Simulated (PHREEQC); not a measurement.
Part of a PHREEQC output (ion-association model, phreeqc.dat) (species under 1e-09 mol/kgw left out):

```
Initial solution 1.

-----------------------------Solution composition------------------------------

	Elements           Molality       Moles

	Cl                3.800e-01   3.800e-01
	Cu(2)             1.900e-01   1.900e-01
	N(5)              1.300e-01   1.300e-01

----------------------------Description of solution----------------------------

                                       pH  =   1.010      Charge balance
                                       pe  =   4.000
    Specific Conductance (µS/cm,  90°C)  = 148741
                        Density (g/cm³)  =   1.01361
                               Volume (L)  =   1.01986
                        Activity of water  =   0.988
                 Ionic strength (mol/kgw)  =   4.350e-01
                       Mass of water (kg)  =   1.000e+00
                 Total alkalinity (eq/kg)  =  -1.300e-01
                       Temperature (°C)  =  90.00
                           Pressure (atm)  = 500.00
                  Electrical balance (eq)  =   2.405e-12
 Percent error, 100*(Cat-|An|)/(Cat+|An|)  =   0.00
                               Iterations  =  10
                                  Total H  = 1.111424e+02
                                  Total O  = 5.589622e+01

----------------------------Distribution of species----------------------------

                                               Log       Log       Log    mole V
   Species          Molality    Activity  Molality  Activity     Gamma  cm³/mol

   H+              1.300e-01   9.769e-02    -0.886    -1.010    -0.124      0.00
   H2O             5.551e+01   9.882e-01     1.744    -0.005     0.000     18.25
Cl            3.800e-01
   Cl-             2.454e-01   1.552e-01    -0.610    -0.809    -0.199     18.16
   CuCl+           1.264e-01   8.021e-02    -0.898    -1.096    -0.197     -6.45
   CuCl2           4.056e-03   4.484e-03    -2.392    -2.348     0.043     70.03
   CuCl3-          4.384e-05   2.783e-05    -4.358    -4.556    -0.197     (0)
   CuCl4-2         5.130e-07   1.009e-07    -6.290    -6.996    -0.706     (0)
Cu(2)         1.900e-01
   CuCl+           1.264e-01   8.021e-02    -0.898    -1.096    -0.197     -6.45
   Cu+2            5.954e-02   1.368e-02    -1.225    -1.864    -0.639    -22.90
   CuCl2           4.056e-03   4.484e-03    -2.392    -2.348     0.043     70.03
   CuCl3-          4.384e-05   2.783e-05    -4.358    -4.556    -0.197     (0)
   CuCl4-2         5.130e-07   1.009e-07    -6.290    -6.996    -0.706     (0)
   CuOH+           2.017e-09   1.280e-09    -8.695    -8.893    -0.197     (0)
N(5)          1.300e-01
   NO3-            1.300e-01   7.765e-02    -0.886    -1.110    -0.224     31.96

------------------------------Saturation indices-------------------------------

  Phase               SI** log IAP   log K(363 K, 500 atm)

  H2(g)           -10.28    -13.61   -3.32  H2
  H2O(g)           -0.04     -0.01    0.03  H2O
  O2(g)           -44.99    -48.33   -3.35  O2

**For a gas, SI = log10(fugacity). Fugacity = pressure * phi / 1 atm.
  For ideal gases, phi = 1.
```

Problem. What share of the Cu does its main species hold, and what mean charge does dissolved Cu carry?

Solution. CuCl+ holds 67 % of the Cu; over all its species the charge per Cu is 1.29.

No solid was allowed to form. Complexes and solids missing from the database can't appear. Under pressure, the constants of complexes without a molar volume in the database are unreliable. Constants without temperature data keep their 25 °C values here. Rows of some solids may be left out of the saturation table. The pe isn't typed and stays at its default of 4, so the indices of metals, sulfur and redox gases mean little. The printed conductance leaves out ions that have no diffusion coefficient in the database. Solids whose constants lack an enthalpy keep their 25 °C log K in the table. Solids without a molar volume get a wrong pressure term in the table.
